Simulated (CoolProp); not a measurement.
The fluid at 298.15 K and 0.00618 MPa is compressed adiabatically to 0.0261 MPa with isentropic efficiency 0.7. The same conditions are run with several fluids, on thermodynamics alone (safety and materials aside).

Computed with CoolProp (reference Helmholtz-energy equation of state of each fluid (dimethyl carbonate: Zhou 2011; R142b: Lemmon 2006; isobutene: Lemmon 2005; diethyl ether: Thol 2014; CF4 (R14): Platzer 1990)). The equations of Platzer and Polt are older, rougher fits.

```tsv
fluid	work (kJ/kg)	final temperature (K)	final density (kg/m³)
dimethyl carbonate	?	346.5	0.823
R142b	54.4	?	0.879
isobutene	96.9	355.4	?
diethyl ether	?	?	?
CF4 (R14)	63.8	382.9	?
```

Complete the blanks.


- dimethyl carbonate, work (kJ/kg): 59.5
- R142b, final temperature (K): 360.0
- isobutene, final density (kg/m³): 0.497
- diethyl ether, work (kJ/kg): 71.9
- diethyl ether, final temperature (K): 340.9
- diethyl ether, final density (kg/m³): 0.688
- CF4 (R14), final density (kg/m³): 0.722
